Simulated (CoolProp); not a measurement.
The fluid at 298.15 K and 0.288 MPa (gas) is heated at constant pressure to 358.3 K. The same conditions are run with several fluids, on thermodynamics alone (safety and materials aside).

Computed with CoolProp (reference Helmholtz-energy equation of state of each fluid (methane: Setzmann 1991; sulfur hexafluoride: Guder 2009; CH2F2 (R32): Tillner-Roth 1997; CF3OCH3 (HFE-143m): Akasaka 2012; fluoroethane (R161): Wu 2012)).

Rank methane, sulfur hexafluoride, CH2F2 (R32), CF3OCH3 (HFE-143m), fluoroethane (R161) by heat (kJ/kg), highest first.

methane (139), fluoroethane (R161) (82.8), CF3OCH3 (HFE-143m) (61.0), CH2F2 (R32) (55.0), sulfur hexafluoride (43.3)

```
fluid                final density (kg/m³)
-------------------  ---------------------
methane                               1.55
sulfur hexafluoride                   14.4
CH2F2 (R32)                           5.12
CF3OCH3 (HFE-143m)                    10.0
fluoroethane (R161)                   4.76
```
